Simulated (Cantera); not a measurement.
Charge: 1 mol CH4, 0.061 mol NH3, equilibrated at 2398 K and 4.13 Torr.

These are equilibrium values from Cantera (NASA tables, ideal gas, pure condensed phases), not measurements of a reactor. Candidate condensed phases: C, C6H6, C7H8, C8H18; 92 gas species. Kinetics and transport are ignored.

Base state: H2 0.790, H 0.189, N2 0.0103, C2H2 (acetylene) 0.00546, HCN 0.00489, HNC 0.000507, C2H 7.47e-5, CN 5.82e-5 (mole fractions); condensed: C(graphite).

**Question.** What changes in the equilibrium state with this change: CH4 replaced by CH3OH?

**Answer.** 
```tsv
species	before	after
H2	0.790	0.540
CO	0	0.295
H	0.189	0.156
N2	0.0103	0.00900
C2H2 (acetylene)	0.00546	2.81e-8
C2H	7.47e-5	<1e-9
C3	1.72e-5	<1e-9
C(graphite), mol	0.961	0
```
Further candidate phases: H2O.

**Question.** What changes in the equilibrium state with this change: temperature from 2398 K to 2823.15 K?

**Answer.** 
```tsv
species	before	after
H	0.189	0.659
H2	0.790	0.303
C2H2 (acetylene)	0.00546	0.0109
C3	1.72e-5	0.00761
N2	0.0103	0.00548
C5	3.23e-8	7.89e-5
C4	6.98e-9	1.51e-5
C2	1.56e-6	0.000747
C(graphite), mol	0.961	0.796
```
